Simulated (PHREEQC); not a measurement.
PHREEQC input (ion-association model, wateq4f.dat):

```
SOLUTION 1
  temp 30
  units mol/kgw
  pH 7 charge
  S(-2) 0.099
  Na 0.198
  Cl 0.25041
  N(-3) 0.25
END
```

Output (species under 1e-08 mol/kgw left out):

```
Initial solution 1.

-----------------------------Solution composition------------------------------

	Elements           Molality       Moles

	Cl                2.504e-01   2.504e-01
	N(-3)             2.500e-01   2.500e-01
	Na                1.980e-01   1.980e-01
	S(-2)             9.900e-02   9.900e-02

----------------------------Description of solution----------------------------

                                       pH  =   9.047      Charge balance
                                       pe  =   4.000
                        Activity of water  =   0.986
                 Ionic strength (mol/kgw)  =   3.491e-01
                       Mass of water (kg)  =   1.000e+00
                 Total alkalinity (eq/kg)  =   1.976e-01
                       Temperature (°C)  =  30.00
                  Electrical balance (eq)  =  -2.679e-10
 Percent error, 100*(Cat-|An|)/(Cat+|An|)  =  -0.00
                               Iterations  =   6
                                  Total H  = 1.120129e+02
                                  Total O  = 5.550624e+01

----------------------------Distribution of species----------------------------

                                               Log       Log       Log    mole V
   Species          Molality    Activity  Molality  Activity     Gamma  cm³/mol

   OH-             2.411e-05   1.590e-05    -4.618    -4.799    -0.181     (0)
   H2O             5.551e+01   9.864e-01     1.744    -0.006     0.000     18.09
Cl            2.504e-01
   Cl-             2.504e-01   1.671e-01    -0.601    -0.777    -0.176     (0)
N(-3)         2.500e-01
   NH4+            1.511e-01   1.102e-01    -0.821    -0.958    -0.137     (0)
   NH3             9.892e-02   9.892e-02    -1.005    -1.005     0.000     (0)
Na            1.980e-01
   Na+             1.980e-01   1.419e-01    -0.703    -0.848    -0.145     (0)
S(-2)         9.900e-02
   HS-             9.854e-02   6.498e-02    -1.006    -1.187    -0.181     (0)
   H2S             4.080e-04   4.422e-04    -3.389    -3.354     0.035     (0)
   S-2             5.061e-05   1.224e-05    -4.296    -4.912    -0.616     (0)

------------------------------Saturation indices-------------------------------

  Phase               SI** log IAP   log K(303 K,   1 atm)

  H2(g)           -26.09    -29.26   -3.17  H2
  H2O(g)           -1.39     -0.01    1.38  H2O
  H2S(g)           -2.30     -3.35   -1.05  H2S
  Halite           -3.22     -1.63    1.59  NaCl
  NH3(g)           -2.68     -1.00    1.67  NH3
  O2(g)           -29.35    -32.28   -2.93  O2
  Sulfur           18.02      3.09  -14.93  S

**For a gas, SI = log10(fugacity). Fugacity = pressure * phi / 1 atm.
  For ideal gases, phi = 1.
```

This is a speciation only: nothing precipitates in the calculation. The polysulfide entries of wateq4f.dat were taken out for this run. Rows of some solids may be left out of the saturation table. The pe isn't typed and stays at its default of 4, so the indices of metals, sulfur and redox gases mean little.
